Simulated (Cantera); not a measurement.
Input (Python, Cantera):

```python
import numpy as np
import cantera as ct

gas = ct.Solution("gri30.yaml")
gas.TPX = 575, 460000, {'C2H6': 1, 'O2': 3.5, 'N2': 13.2}
inlet = ct.Reservoir(gas, clone=True)
gas.equilibrate("HP")  # start burning
reactor = ct.IdealGasConstPressureReactor(gas, energy="on", clone=False)
exhaust = ct.Reservoir(gas, clone=True)
tau = [0.2, 0.062, 0.019, 0.006, 0.0019, 0.00058, 0.00018, 5.6e-05, 1.7e-05][0]
for a, b in ((inlet, reactor), (reactor, exhaust)):
    ct.MassFlowController(a, b, mdot=lambda t: reactor.mass / tau)
net = ct.ReactorNet([reactor])
show = ['C2H6', 'O2', 'H2O', 'HO2', 'CH3', 'CH2']

rows = []
print(f"{'tau/s':>10s}{'T/K':>9s}" + "".join(f"{s:>11s}" for s in show))
for tau in [0.2, 0.062, 0.019, 0.006, 0.0019, 0.00058, 0.00018, 5.6e-05, 1.7e-05]:
    net.initial_time = 0.0
    net.advance(30 * tau)
    before = gas.X
    net.advance(40 * tau)
    drift = np.max(np.abs(gas.X - before) / (gas.X + 1e-9))
    rows.append([gas.T, *gas[show].X, drift])
    print(f"{tau:10.3e}{gas.T:9.1f}" + "".join(f"{x:11.3e}" for x in gas[show].X))
```

It prints:

```
     tau/s      T/K       C2H6         O2        H2O        HO2        CH3        CH2
 2.000e-01   2431.6  1.815e-08  6.418e-03  1.567e-01  1.608e-06  1.668e-07  1.614e-08
 6.200e-02   2430.5  5.819e-08  6.656e-03  1.566e-01  1.676e-06  5.198e-07  5.106e-08
 1.900e-02   2426.1  1.878e-07  7.238e-03  1.563e-01  1.854e-06  1.549e-06  1.578e-07
 6.000e-03   2412.4  5.862e-07  8.368e-03  1.554e-01  2.256e-06  4.048e-06  4.405e-07
 1.900e-03   2380.9  1.808e-06  1.032e-02  1.535e-01  3.155e-06  9.167e-06  1.093e-06
 5.800e-04   2325.1  5.603e-06  1.335e-02  1.502e-01  5.169e-06  1.960e-05  2.489e-06
 1.800e-04   2248.9  1.660e-05  1.729e-02  1.458e-01  9.163e-06  4.429e-05  5.327e-06
 5.600e-05   2154.5  5.105e-05  2.264e-02  1.410e-01  1.703e-05  1.160e-04  1.173e-05
 1.700e-05   2008.9  2.368e-04  3.492e-02  1.359e-01  4.421e-05  4.554e-04  3.337e-05
```

Cantera simulation using GRI-Mech 3.0 (53 species, 325 reactions); the numbers are that mechanism's predictions, not measurements.
